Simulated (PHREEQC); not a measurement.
0.025 g of hydrous ferric oxide (600 m²/g; 0.2 weak and 0.005 strong sites per Fe, Dzombak-Morel constants, diffuse double layer) in 1 kg of water with 0.001 mol/kgw of an inert sodium salt and 0.0021 mmol/kgw Ag2SO4 and 0.018 mmol/kgw CdCl2, at 25 °C; the pH is set by adding NaOH or the inert anion's acid. Oxygen is held at 0.21 atm. CO2 from the air is kept out. No solid was allowed to form.

Base run: PHREEQC, ion-association model, wateq4f.dat. Each further column changes one thing. The table gives Ag sorbed (%).

| pH | base | no electrostatic term (-no_edl) | background salt from 0.001 to 0.0001 mol/kgw | oxide from 0.025 to 0.12 g/kgw |
|---|---|---|---|---|
| 4 | 0.0 | 0.0 | 0.0 | 0.1 |
| 5.33 | 0.4 | 0.0 | 0.4 | 1.8 |
| 6 | 1.3 | 0.0 | 1.3 | 6.2 |
| 6.67 | 1.3 | 0.1 | 1.3 | 7.4 |
| 8 | 1.8 | 1.7 | 1.9 | 14.8 |
| 9.33 | 17.9 | 11.1 | 18.2 | 75.9 |
| 10 | 47.3 | 13.8 | 48.3 | 93.3 |
| 10.67 | 77.6 | 15.4 | 78.6 | 98.4 |
| 12 | 88.7 | 26.0 | 89.1 | 99.6 |

 In at least one series the solution becomes supersaturated in solids that the run did not let form, among them Cd(OH)2.
